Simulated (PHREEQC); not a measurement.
PHREEQC input (ion-association model, phreeqc.dat):

```
SOLUTION 1
  temp 25
  units mol/kgw
  pH 7 charge
  F 0.017
  Na 0.017
  S(6) 0.041
END
```

Output:

```
Initial solution 1.

-----------------------------Solution composition------------------------------

	Elements           Molality       Moles

	F                 1.700e-02   1.700e-02
	Na                1.700e-02   1.700e-02
	S(6)              4.100e-02   4.100e-02

----------------------------Description of solution----------------------------

                                       pH  =   1.474      Charge balance
                                       pe  =   4.000
    Specific Conductance (µS/cm,  25°C)  = 15493
                        Density (g/cm³)  =   1.00031
                               Volume (L)  =   1.00442
                        Activity of water  =   0.998
                 Ionic strength (mol/kgw)  =   7.153e-02
                       Mass of water (kg)  =   1.000e+00
                 Total alkalinity (eq/kg)  =  -8.200e-02
                       Temperature (°C)  =  25.00
                  Electrical balance (eq)  =   5.878e-13
 Percent error, 100*(Cat-|An|)/(Cat+|An|)  =   0.00
                               Iterations  =   9
                                  Total H  = 1.110944e+02
                                  Total O  = 5.567022e+01

----------------------------Distribution of species----------------------------

                                               Log       Log       Log    mole V
   Species          Molality    Activity  Molality  Activity     Gamma  cm³/mol

   H+              4.001e-02   3.357e-02    -1.398    -1.474    -0.076      0.00
   OH-             3.826e-13   3.009e-13   -12.417   -12.522    -0.104     -3.81
   H2O             5.551e+01   9.981e-01     1.744    -0.001     0.000     18.07
F             1.700e-02
   HF              1.652e-02   1.679e-02    -1.782    -1.775     0.007     12.50
   F-              4.242e-04   3.336e-04    -3.372    -3.477    -0.104     -1.09
   HF2-            2.685e-05   2.149e-05    -4.571    -4.668    -0.097     22.28
   NaF             2.504e-06   2.545e-06    -5.601    -5.594     0.007      7.26
H(0)          1.570e-14
   H2              7.848e-15   7.978e-15   -14.105   -14.098     0.007     28.61
Na            1.700e-02
   Na+             1.648e-02   1.326e-02    -1.783    -1.877    -0.095     -1.15
   NaSO4-          5.132e-04   4.147e-04    -3.290    -3.382    -0.093     15.85
   NaF             2.504e-06   2.545e-06    -5.601    -5.594     0.007      7.26
   NaOH            3.925e-25   3.990e-25   -24.406   -24.399     0.007     (0)
O(0)          0.000e+00
   O2              0.000e+00   0.000e+00   -64.193   -64.185     0.007     30.40
S(6)          4.100e-02
   HSO4-           2.545e-02   2.037e-02    -1.594    -1.691    -0.097     40.49
   SO4-2           1.504e-02   6.241e-03    -1.823    -2.205    -0.382     15.40
   NaSO4-          5.132e-04   4.147e-04    -3.290    -3.382    -0.093     15.85

------------------------------Saturation indices-------------------------------

  Phase               SI** log IAP   log K(298 K,   1 atm)

  H2(g)           -11.00    -14.10   -3.10  H2
  H2O(g)           -1.50     -0.00    1.50  H2O
  O2(g)           -61.29    -64.19   -2.89  O2

**For a gas, SI = log10(fugacity). Fugacity = pressure * phi / 1 atm.
  For ideal gases, phi = 1.
```

No solid was allowed to form. Rows of some solids may be left out of the saturation table. The pe isn't typed and stays at its default of 4, so the indices of metals, sulfur and redox gases mean little.
